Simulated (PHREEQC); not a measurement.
2.1 g of hydrous ferric oxide (600 m²/g; 0.2 weak and 0.005 strong sites per Fe, Dzombak-Morel constants, diffuse double layer) in 1 kg of water with 0.001 mol/kgw of an inert sodium salt and 0.0071 mol/kgw ZnSO4, 0.00012 mol/kgw BaCl2 and 6.4e-06 mol/kgw PbCl2, at 25 °C; the pH is set by adding NaOH or the inert anion's acid. O2 is buffered at 0.21 atm. CO2 from the air is kept out. No solid was allowed to form.

The numbers come from PHREEQC with the ion-association model, wateq4f.dat.

```tsv
pH	S sorbed (%)	Zn sorbed (%)	Ba sorbed (%)	Pb sorbed (%)	surface charge σ (C/m²)	surface potential ψ (mV)
4	31.2	0.2	0.0	88.5	0.028	64
4.38	30.8	0.8	0.1	96.3	0.027	64
4.75	30.1	1.5	0.0	97.9	0.027	63
5.12	28.6	2.5	0.0	98.2	0.026	61
5.5	26.2	6.4	0.0	98.5	0.024	59
5.88	23.2	17.5	0.0	98.9	0.022	58
6.25	20.9	31.0	0.0	99.3	0.023	61
6.62	19.8	39.5	0.0	99.4	0.026	66
7	19.4	43.5	0.0	99.5	0.030	73
7.38	19.0	45.2	0.0	99.4	0.035	79
7.75	18.2	46.0	0.0	99.4	0.040	86
8.12	16.8	46.1	0.0	99.2	0.045	91
8.5	14.6	45.4	0.0	99.1	0.048	93
8.88	10.6	43.2	0.0	99.1	0.045	90
9.25	5.3	39.9	0.0	99.4	0.038	79
9.62	1.6	37.0	0.0	99.5	0.027	63
10	0.3	35.4	0.1	99.6	0.016	43
```

Along this series the solution becomes supersaturated in solids that the run did not let form, among them Barite, Zn(OH)2-e, Zn4(OH)6SO4, Zn5(OH)8Cl2.
